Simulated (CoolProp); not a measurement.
Vapour-liquid equilibrium of R125 (1) + CF3OCH3 (HFE-143m) (2) at 17.75 °C; x and y are mole fractions of (1).

Computed with CoolProp (multi-fluid Helmholtz-energy mixture model, Lemmon 2005 and Akasaka 2012; pair parameters Bell 2016).

```
x     bubble pressure, mixture model (bar)  bubble pressure, Raoult's law (bar)  y, mixture model  y, Raoult's law
----  ------------------------------------  -----------------------------------  ----------------  ---------------
0.05                                 4.900                                4.955             0.096            0.114
0.2                                  5.790                                5.961             0.339            0.380
0.35                                 6.738                                6.968             0.526            0.569
0.5                                  7.733                                7.974             0.673            0.710
0.65                                 8.767                                8.981             0.792            0.820
0.8                                  9.837                                9.988             0.890            0.908
0.95                                 10.95                                10.99             0.974            0.979
```

The largest gap from Raoult's law is -3.3 % in bubble pressure, at x = 0.35. No azeotrope shows between x = 0.05 and 0.95.

Pair parameters are fitted to limited data, so mixtures are less certain than the pure fluids.
